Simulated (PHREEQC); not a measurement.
Part of a PHREEQC output (ion-association model, wateq4f.dat) (species under 1e-09 mol/kgw left out):

```
Initial solution 1.

-----------------------------Solution composition------------------------------

	Elements           Molality       Moles

	B                 4.000e-03   4.000e-03
	F                 1.600e-02   1.600e-02

----------------------------Description of solution----------------------------

                                       pH  =   2.455      Charge balance
                                       pe  =   4.000
                        Activity of water  =   1.000
                 Ionic strength (mol/kgw)  =   3.724e-03
                       Mass of water (kg)  =   1.000e+00
                 Total alkalinity (eq/kg)  =  -1.600e-02
                       Temperature (°C)  =  25.00
                  Electrical balance (eq)  =   9.211e-13
 Percent error, 100*(Cat-|An|)/(Cat+|An|)  =   0.00
                               Iterations  =  13
                                  Total H  = 1.110237e+02
                                  Total O  = 5.550984e+01

----------------------------Distribution of species----------------------------

                                               Log       Log       Log    mole V
   Species          Molality    Activity  Molality  Activity     Gamma  cm³/mol

   H+              3.724e-03   3.504e-03    -2.429    -2.455    -0.026      0.00
   H2O             5.551e+01   9.998e-01     1.744    -0.000     0.000     18.07
B             4.000e-03
   BF4-            2.596e-03   2.424e-03    -2.586    -2.615    -0.030     (0)
   H3BO3           1.064e-03   1.065e-03    -2.973    -2.973     0.000     (0)
   BF3OH-          2.505e-04   2.339e-04    -3.601    -3.631    -0.030     (0)
   BF2(OH)2-       8.978e-05   8.386e-05    -4.047    -4.076    -0.030     (0)
   BF(OH)3-        3.294e-07   3.076e-07    -6.482    -6.512    -0.030     (0)
F             1.600e-02
   HF              3.811e-03   3.815e-03    -2.419    -2.419     0.000     (0)
   BF4-            2.596e-03   2.424e-03    -2.586    -2.615    -0.030     (0)
   F-              7.761e-04   7.258e-04    -3.110    -3.139    -0.029     (0)
   BF3OH-          2.505e-04   2.339e-04    -3.601    -3.631    -0.030     (0)
   BF2(OH)2-       8.978e-05   8.386e-05    -4.047    -4.076    -0.030     (0)
   H2F2            3.789e-05   3.792e-05    -4.421    -4.421     0.000     (0)
   HF2-            1.136e-05   1.062e-05    -4.945    -4.974    -0.029     (0)
   BF(OH)3-        3.294e-07   3.076e-07    -6.482    -6.512    -0.030     (0)

------------------------------Saturation indices-------------------------------

  Phase               SI** log IAP   log K(298 K,   1 atm)

  H2(g)           -12.91    -16.06   -3.15  H2
  H2O(g)           -1.51     -0.00    1.51  H2O
  O2(g)           -57.37    -60.26   -2.89  O2

**For a gas, SI = log10(fugacity). Fugacity = pressure * phi / 1 atm.
  For ideal gases, phi = 1.
```

**Question.** What share of the B does its main species hold, and what mean charge does dissolved B carry?

**Answer.** BF4- holds 65 % of the B; over all its species the charge per B is -0.73.

This is a speciation only: nothing precipitates in the calculation. Real BF4- forms and hydrolyses slowly; the run takes it at equilibrium. Rows of some solids may be left out of the saturation table. The pe isn't typed and stays at its default of 4, so the indices of metals, sulfur and redox gases mean little.
